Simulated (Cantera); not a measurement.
Cantera run:

```python
import numpy as np
import cantera as ct

gas_names = """
    NO N2O N2 NO2 NbO2
""".split()
cond_names = """
    NbO2(I) NbO2(II) NbO2(III) NbO2(L) Nb2O5(s) Nb2O5(L) NbO(s) NbO(L)
""".split()


def load(file, names, dense=False):
    # The tables refer to 1 bar. Condensed volumes are neglected.
    table = {s.name: s for s in ct.Species.list_from_file(file)}
    out = []
    for n in names:
        d = dict(table[n].input_data)
        d["thermo"] = dict(d["thermo"], **{"reference-pressure": 1e5})
        if dense:
            d["equation-of-state"] = {"model": "constant-volume", "density": "1e6 g/cm^3"}
        out.append(ct.Species.from_dict(d))
    return out


species = {s.name: s for s in load("nasa_gas.yaml", gas_names) + load("nasa_condensed.yaml", cond_names)}
# Each term lists the table entries of one substance; the one whose range holds T is used.
reactions = {
    '2 NO(g) + 2 NbO2 = N2O(g) + Nb2O5':
        [(-2, ['NO']), (-2, ['NbO2(I)', 'NbO2(II)', 'NbO2(III)', 'NbO2(L)']), (1, ['N2O']), (1, ['Nb2O5(s)', 'Nb2O5(L)'])],
    '2 Nb2O5 + 3 N2(g) = 6 NO(g) + 4 NbO':
        [(-2, ['Nb2O5(s)', 'Nb2O5(L)']), (-3, ['N2']), (6, ['NO']), (4, ['NbO(s)', 'NbO(L)'])],
    'NbO + NO2(g) = NO(g) + NbO2(g)':
        [(-1, ['NbO(s)', 'NbO(L)']), (-1, ['NO2']), (1, ['NO']), (1, ['NbO2'])],
}


def pick(names, T):
    return next(species[n] for n in names if species[n].thermo.min_temp <= T <= species[n].thermo.max_temp)


results = []
for label, terms in reactions.items():
    print(label)
    print("     T/K   dH/kJ  dS/(J/K)   dG/kJ   log10 K")
    for T in [748, 848, 948, 1048, 1148, 1248, 1348]:
        used = [(nu, pick(names, T)) for nu, names in terms]
        dH = sum(nu * s.thermo.h(T) for nu, s in used) / 1e6
        dS = sum(nu * s.thermo.s(T) for nu, s in used) / 1e3
        dG = dH - T * dS / 1e3
        logK = -dG * 1e6 / (ct.gas_constant * T * np.log(10))
        results.append((label, T, dH, dS, dG, logK, [s.name for _, s in used]))
        print(f"{T:8g} {dH:8.1f} {dS:8.1f} {dG:8.1f} {logK:8.2f}")
```

Result:

```
2 NO(g) + 2 NbO2 = N2O(g) + Nb2O5
     T/K   dH/kJ  dS/(J/K)   dG/kJ   log10 K
     748   -409.9   -172.2   -281.0    19.62
     848   -410.0   -172.5   -263.8    16.25
     948   -410.8   -173.3   -246.5    13.58
    1048   -412.0   -174.5   -229.1    11.42
    1148   -420.8   -182.5   -211.2     9.61
    1248   -421.8   -183.4   -192.9     8.07
    1348   -421.7   -183.3   -174.6     6.76
2 Nb2O5 + 3 N2(g) = 6 NO(g) + 4 NbO
     T/K   dH/kJ  dS/(J/K)   dG/kJ   log10 K
     748   2655.0    574.4   2225.3  -155.39
     848   2651.0    569.4   2168.1  -133.55
     948   2647.0    565.0   2111.4  -116.33
    1048   2643.0    561.0   2055.1  -102.43
    1148   2639.2    557.6   1999.1   -90.96
    1248   2635.6    554.5   1943.5   -81.35
    1348   2632.1    551.9   1888.2   -73.17
NbO + NO2(g) = NO(g) + NbO2(g)
     T/K   dH/kJ  dS/(J/K)   dG/kJ   log10 K
     748    272.8    189.9    130.8    -9.13
     848    271.5    188.3    111.8    -6.89
     948    270.2    186.8     93.1    -5.13
    1048    268.7    185.3     74.5    -3.71
    1148    267.1    183.9     56.0    -2.55
    1248    265.4    182.5     37.7    -1.58
    1348    263.7    181.1     19.5    -0.76
```

Standard-state values (1 bar) from the NASA 1993 polynomials, evaluated with Cantera. NbO: taken at fixed stoichiometry. Condensed species are held in their standard states even where they would react or evaporate.
